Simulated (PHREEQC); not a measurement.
PHREEQC input (ion-association model, wateq4f.dat):

```
SOLUTION_SPECIES
  PO4-3 + 3H+ = H3PO4  # constants of phreeqc.dat
    -log_k 21.721
    -delta_h -10.1 kJ
SOLUTION 1
  temp 25
  units mol/kgw
  pH 7 charge
  S(6) 0.0049
  Ca 0.0049
  P 0.083
  Na 0.166
END
```

Output:

```
Initial solution 1.

-----------------------------Solution composition------------------------------

	Elements           Molality       Moles

	Ca                4.900e-03   4.900e-03
	Na                1.660e-01   1.660e-01
	P                 8.300e-02   8.300e-02
	S(6)              4.900e-03   4.900e-03

----------------------------Description of solution----------------------------

                                       pH  =   8.370      Charge balance
                                       pe  =   4.000
                        Activity of water  =   0.996
                 Ionic strength (mol/kgw)  =   2.361e-01
                       Mass of water (kg)  =   1.000e+00
                 Total alkalinity (eq/kg)  =   8.300e-02
                       Temperature (°C)  =  25.00
                  Electrical balance (eq)  =   7.223e-14
 Percent error, 100*(Cat-|An|)/(Cat+|An|)  =   0.00
                               Iterations  =  10
                                  Total H  = 1.110954e+02
                                  Total O  = 5.585782e+01

----------------------------Distribution of species----------------------------

                                               Log       Log       Log    mole V
   Species          Molality    Activity  Molality  Activity     Gamma  cm³/mol

   OH-             3.372e-06   2.339e-06    -5.472    -5.631    -0.159     (0)
   H+              5.388e-09   4.263e-09    -8.269    -8.370    -0.102      0.00
   H2O             5.551e+01   9.958e-01     1.744    -0.002     0.000     18.07
Ca            4.900e-03
   CaHPO4          2.294e-03   2.423e-03    -2.639    -2.616     0.024     (0)
   CaPO4-          1.827e-03   1.345e-03    -2.738    -2.871    -0.133     (0)
   Ca+2            7.224e-04   2.220e-04    -3.141    -3.654    -0.512     (0)
   CaSO4           4.595e-05   4.851e-05    -4.338    -4.314     0.024     (0)
   CaH2PO4+        1.055e-05   7.762e-06    -4.977    -5.110    -0.133     (0)
   CaOH+           1.152e-08   8.608e-09    -7.939    -8.065    -0.127     (0)
   CaHSO4+         1.637e-12   1.212e-12   -11.786   -11.917    -0.131     (0)
H(0)          2.437e-28
   H2              1.218e-28   1.286e-28   -27.914   -27.891     0.024     (0)
Na            1.660e-01
   Na+             1.590e-01   1.169e-01    -0.799    -0.932    -0.134     (0)
   NaHPO4-         6.162e-03   4.535e-03    -2.210    -2.343    -0.133     (0)
   NaSO4-          8.716e-04   6.415e-04    -3.060    -3.193    -0.133     (0)
O(0)          4.732e-37
   O2              2.366e-37   2.498e-37   -36.626   -36.602     0.024     (0)
P             8.300e-02
   HPO4-2          7.081e-02   1.990e-02    -1.150    -1.701    -0.551     (0)
   NaHPO4-         6.162e-03   4.535e-03    -2.210    -2.343    -0.133     (0)
   CaHPO4          2.294e-03   2.423e-03    -2.639    -2.616     0.024     (0)
   H2PO4-          1.856e-03   1.366e-03    -2.731    -2.864    -0.133     (0)
   CaPO4-          1.827e-03   1.345e-03    -2.738    -2.871    -0.133     (0)
   PO4-3           3.660e-05   2.105e-06    -4.436    -5.677    -1.240     (0)
   CaH2PO4+        1.055e-05   7.762e-06    -4.977    -5.110    -0.133     (0)
   H3PO4           8.121e-10   8.575e-10    -9.090    -9.067     0.024     (0)
S(6)          4.900e-03
   SO4-2           3.982e-03   1.095e-03    -2.400    -2.961    -0.561     (0)
   NaSO4-          8.716e-04   6.415e-04    -3.060    -3.193    -0.133     (0)
   CaSO4           4.595e-05   4.851e-05    -4.338    -4.314     0.024     (0)
   HSO4-           6.326e-10   4.538e-10    -9.199    -9.343    -0.144     (0)
   CaHSO4+         1.637e-12   1.212e-12   -11.786   -11.917    -0.131     (0)

------------------------------Saturation indices-------------------------------

  Phase               SI** log IAP   log K(298 K,   1 atm)

  Gypsum           -2.04     -6.62   -4.58  CaSO4:2H2O
  H2(g)           -24.74    -27.89   -3.15  H2
  H2O(g)           -1.51     -0.00    1.51  H2O
  Hydroxyapatite   13.53     10.11   -3.42  Ca5(PO4)3OH
  Mirabilite       -3.73     -4.84   -1.11  Na2SO4:10H2O
  O2(g)           -33.71    -36.60   -2.89  O2
  Portlandite      -9.72     13.08   22.80  Ca(OH)2
  Thenardite       -4.65     -4.83   -0.18  Na2SO4

**For a gas, SI = log10(fugacity). Fugacity = pressure * phi / 1 atm.
  For ideal gases, phi = 1.
```

Precipitation was switched off in this run. Examples of supersaturated solids here: Hydroxyapatite. Others may be too. H3PO4, which wateq4f.dat lacks, is added to it with the constant of phreeqc.dat. Rows of some solids may be left out of the saturation table. The pe isn't typed and stays at its default of 4, so the indices of metals, sulfur and redox gases mean little.
